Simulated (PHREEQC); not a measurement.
Part of a PHREEQC output (ion-association model, phreeqc.dat) (species under 1e-09 mol/kgw left out):

```
Initial solution 1.

-----------------------------Solution composition------------------------------

	Elements           Molality       Moles

	Cl                7.700e-03   7.700e-03
	Fe(2)             1.800e-04   1.800e-04
	S(6)              1.800e-04   1.800e-04

----------------------------Description of solution----------------------------

                                       pH  =   2.158      Charge balance
                                       pe  =   4.000
    Specific Conductance (µS/cm,  60°C)  = 5844
                        Density (g/cm³)  =   0.98336
                               Volume (L)  =   1.01724
                        Activity of water  =   1.000
                 Ionic strength (mol/kgw)  =   8.216e-03
                       Mass of water (kg)  =   1.000e+00
                 Total alkalinity (eq/kg)  =  -7.700e-03
                       Temperature (°C)  =  60.00
                  Electrical balance (eq)  =   1.474e-15
 Percent error, 100*(Cat-|An|)/(Cat+|An|)  =   0.00
                               Iterations  =  10
                                  Total H  = 1.110201e+02
                                  Total O  = 5.550694e+01

----------------------------Distribution of species----------------------------

                                               Log       Log       Log    mole V
   Species          Molality    Activity  Molality  Activity     Gamma  cm³/mol

   H+              7.603e-03   6.952e-03    -2.119    -2.158    -0.039      0.00
   H2O             5.551e+01   9.997e-01     1.744    -0.000     0.000     18.32
Cl            7.700e-03
   Cl-             7.699e-03   6.950e-03    -2.114    -2.158    -0.044     18.13
   FeCl+           1.274e-06   1.152e-06    -5.895    -5.939    -0.044     (0)
Fe(2)         1.800e-04
   Fe+2            1.765e-04   1.200e-04    -3.753    -3.921    -0.167    -20.56
   FeSO4           2.068e-06   2.072e-06    -5.684    -5.684     0.001     -5.45
   FeCl+           1.274e-06   1.152e-06    -5.895    -5.939    -0.044     (0)
   FeHSO4+         1.391e-07   1.257e-07    -6.857    -6.901    -0.044     (0)
S(6)          1.800e-04
   HSO4-           9.642e-05   8.712e-05    -4.016    -4.060    -0.044     41.46
   SO4-2           8.138e-05   5.474e-05    -4.090    -4.262    -0.172     16.30
   FeSO4           2.068e-06   2.072e-06    -5.684    -5.684     0.001     -5.45
   FeHSO4+         1.391e-07   1.257e-07    -6.857    -6.901    -0.044     (0)

------------------------------Saturation indices-------------------------------

  Phase               SI** log IAP   log K(333 K,   1 atm)

  H2(g)           -12.46    -15.60   -3.14  H2
  H2O(g)           -0.71     -0.00    0.71  H2O
  Melanterite      -6.31     -8.18   -1.87  FeSO4:7H2O
  O2(g)           -48.00    -51.07   -3.06  O2

**For a gas, SI = log10(fugacity). Fugacity = pressure * phi / 1 atm.
  For ideal gases, phi = 1.
```

Question: What share of the S does its main species hold, and what mean charge does dissolved S carry?

Answer: HSO4- holds 54 % of the S; over all its species the charge per S is -1.44.

No solid was allowed to form. Constants without temperature data keep their 25 °C values here. Rows of some solids may be left out of the saturation table. The pe isn't typed and stays at its default of 4, so the indices of metals, sulfur and redox gases mean little. Solids whose constants lack an enthalpy keep their 25 °C log K in the table.
